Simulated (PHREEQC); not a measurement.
Part of a PHREEQC output (ion-association model, phreeqc.dat) (species under 1e-09 mol/kgw left out):

```
Initial solution 1.

-----------------------------Solution composition------------------------------

	Elements           Molality       Moles

	F                 1.968e-01   1.968e-01
	Na                1.900e-01   1.900e-01
	P                 2.100e-02   2.100e-02
	Si                3.400e-07   3.400e-07

----------------------------Description of solution----------------------------

                                       pH  =   3.908      Charge balance
                                       pe  =   4.000
    Specific Conductance (µS/cm,  20°C)  = 12809
                        Density (g/cm³)  =   1.00753
                               Volume (L)  =   1.00263
                        Activity of water  =   0.993
                 Ionic strength (mol/kgw)  =   1.820e-01
                       Mass of water (kg)  =   1.000e+00
                 Total alkalinity (eq/kg)  =  -2.780e-02
                       Temperature (°C)  =  20.00
                  Electrical balance (eq)  =  -6.564e-18
 Percent error, 100*(Cat-|An|)/(Cat+|An|)  =  -0.00
                               Iterations  =  18
                                  Total H  = 1.110822e+02
                                  Total O  = 5.559022e+01

----------------------------Distribution of species----------------------------

                                               Log       Log       Log    mole V
   Species          Molality    Activity  Molality  Activity     Gamma  cm³/mol

   H+              1.541e-04   1.237e-04    -3.812    -3.908    -0.096      0.00
   H2O             5.551e+01   9.934e-01     1.744    -0.003     0.000     18.05
F             1.968e-01
   F-              1.514e-01   1.085e-01    -0.820    -0.965    -0.145     -1.03
   HF              1.765e-02   1.841e-02    -1.753    -1.735     0.018     12.26
   HF2-            9.765e-03   7.346e-03    -2.010    -2.134    -0.124     22.16
   NaF             8.207e-03   8.558e-03    -2.086    -2.068     0.018      7.06
   SiF6-2          3.400e-07   1.056e-07    -6.469    -6.976    -0.508     43.65
Na            1.900e-01
   Na+             1.818e-01   1.371e-01    -0.740    -0.863    -0.122     -1.22
   NaF             8.207e-03   8.558e-03    -2.086    -2.068     0.018      7.06
   NaHPO4-         2.702e-06   2.036e-06    -5.568    -5.691    -0.123     45.77
P             2.100e-02
   H2PO4-          2.072e-02   1.561e-02    -1.684    -1.807    -0.123     33.87
   H3PO4           2.566e-04   2.675e-04    -3.591    -3.573     0.018     47.12
   HPO4-2          2.452e-05   7.615e-06    -4.610    -5.118    -0.508      8.28
   NaHPO4-         2.702e-06   2.036e-06    -5.568    -5.691    -0.123     45.77
Si            3.400e-07
   SiF6-2          3.400e-07   1.056e-07    -6.469    -6.976    -0.508     43.65

------------------------------Saturation indices-------------------------------

  Phase               SI** log IAP   log K(293 K,   1 atm)

  Chalcedony      -12.34    -15.95   -3.61  SiO2
  H2(g)           -15.86    -18.94   -3.09  H2
  H2O(g)           -1.64     -0.00    1.63  H2O
  O2(g)           -53.29    -56.14   -2.85  O2
  Quartz          -11.89    -15.95   -4.06  SiO2
  SiO2(a)         -13.19    -15.95   -2.75  SiO2

**For a gas, SI = log10(fugacity). Fugacity = pressure * phi / 1 atm.
  For ideal gases, phi = 1.
```

What share of the Na does its main species hold, and what mean charge does dissolved Na carry?

Na+ holds 96 % of the Na; over all its species the charge per Na is 0.96.

This is a speciation only: nothing precipitates in the calculation. SiF6-2 is the database's only silicon fluoride. Rows of some solids may be left out of the saturation table. The pe isn't typed and stays at its default of 4, so the indices of metals, sulfur and redox gases mean little. The printed conductance leaves out ions that have no diffusion coefficient in the database.
